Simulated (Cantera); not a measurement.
## Equilibrium for thermal oxidation and active oxidation of silicon: Si + N2O + N2

Charge: 1 mol Si, 3.2 mol N2O, 14 mol N2.

These are equilibrium values from Cantera (NASA tables, ideal gas, pure condensed phases), not measurements of a reactor. Candidate condensed phases: Si, SiO2, Si2N2O, Si3N4; 16 gas species. The tables hold silica as quartz up to 1696 K and as liquid above; real silica turns to tridymite and cristobalite and melts near 1996 K. Kinetics and transport are ignored.

Stable condensed phases:

```
T in °C \ P in Pa
            0.10    0.60     3.6      22     130     770    4600   28000  170000 1000000
   1827        A       A       A       A       B       B       B       B       B       B
   1727        A       A       A       B       B       B       B       B       B       B
   1627        A       A       B       B       B       B       B       B       B       B
   1527        A       B       B       B       B       B       B       B       B       B
   1427        B       B       B       B       B       B       B       B       B       B
   1327        B       B       B       B       B       B       B       B       B       B
   1227        B       B       B       B       B       B       B       B       B       B
   1127        B       B       B       B       B       B       B       B       B       B
   1027        B       B       B       B       B       B       B       B       B       B
    927        B       B       B       B       B       B       B       B       B       B
    827        B       B       B       B       B       B       B       B       B       B
    727        B       B       B       B       B       B       B       B       B       B
    627        B       B       B       B       B       B       B       B       B       B
```

A: gas only; B: SiO2.
